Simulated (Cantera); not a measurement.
An adiabatic, constant-volume homogeneous reactor starts with 5.76 % C2H4, 7.83 % O2, 86.4 % N2, at 1800 K and 1.90 bar.

Model: GRI-Mech 3.0 (53 species, 325 reactions), integrated in Cantera. GRI-Mech 3.0 was tuned for natural gas; its chemistry of ethylene as a main component is partial and can be far from experiment.

Q: Predict: time of steepest temperature rise; temperature at 2.00 s; equilibrium temperature; x(O2) at 2.00 s; x(H2) at 2.00 s; x(NO2) at 2.00 s.

A: 
| Quantity | Value |
|---|---|
| time of steepest temperature rise | 11.5 µs |
| temperature at 2.00 s | 2623 K |
| equilibrium temperature | 2623 K |
| x(O2) at 2.00 s | 6.76e-6 (gas-phase equilibrium 6.76e-6) |
| x(H2) at 2.00 s | 0.0709 (gas-phase equilibrium 0.0709) |
| x(NO2) at 2.00 s | 1.25e-9 (gas-phase equilibrium 1.25e-9) |
